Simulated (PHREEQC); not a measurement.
PHREEQC input (ion-association model, wateq4f.dat):

```
SOLUTION 1
  temp 75
  units mol/kgw
  pH 7 charge
  F 0.08
  K 0.04
END
```

Output (species under 1e-12 mol/kgw left out):

```
Initial solution 1.

-----------------------------Solution composition------------------------------

	Elements           Molality       Moles

	F                 8.000e-02   8.000e-02
	K                 4.000e-02   4.000e-02

----------------------------Description of solution----------------------------

                                       pH  =   3.525      Charge balance
                                       pe  =   4.000
                        Activity of water  =   0.998
                 Ionic strength (mol/kgw)  =   4.035e-02
                       Mass of water (kg)  =   1.000e+00
                 Total alkalinity (eq/kg)  =  -4.000e-02
                       Temperature (°C)  =  75.00
                  Electrical balance (eq)  =  -2.096e-12
 Percent error, 100*(Cat-|An|)/(Cat+|An|)  =  -0.00
                               Iterations  =   8
                                  Total H  = 1.110524e+02
                                  Total O  = 5.550622e+01

----------------------------Distribution of species----------------------------

                                               Log       Log       Log    mole V
   Species          Molality    Activity  Molality  Activity     Gamma  cm³/mol

   H+              3.508e-04   2.983e-04    -3.455    -3.525    -0.070      0.00
   OH-             8.063e-10   6.529e-10    -9.093    -9.185    -0.092     (0)
   H2O             5.551e+01   9.980e-01     1.744    -0.001     0.000     18.48
F             8.000e-02
   F-              3.517e-02   2.848e-02    -1.454    -1.545    -0.092     (0)
   HF              3.363e-02   3.395e-02    -1.473    -1.469     0.004     (0)
   HF2-            5.180e-03   4.194e-03    -2.286    -2.377    -0.092     (0)
   H2F2            4.191e-04   4.230e-04    -3.378    -3.374     0.004     (0)
K             4.000e-02
   K+              4.000e-02   3.243e-02    -1.398    -1.489    -0.091     (0)

------------------------------Saturation indices-------------------------------

  Phase               SI** log IAP   log K(348 K,   1 atm)

  H2(g)           -15.05    -18.39   -3.34  H2
  H2O(g)           -0.40     -0.00    0.40  H2O
  O2(g)           -38.69    -41.79   -3.10  O2

**For a gas, SI = log10(fugacity). Fugacity = pressure * phi / 1 atm.
  For ideal gases, phi = 1.
```

This is a speciation only: nothing precipitates in the calculation. Species that the database lacks are ignored. Away from 25 °C the constants follow the database's enthalpies or fits; those with neither stay at their 25 °C values. Rows of some solids may be left out of the saturation table. The pe isn't typed and stays at its default of 4, so the indices of metals, sulfur and redox gases mean little. Solids whose constants lack an enthalpy keep their 25 °C log K in the table.
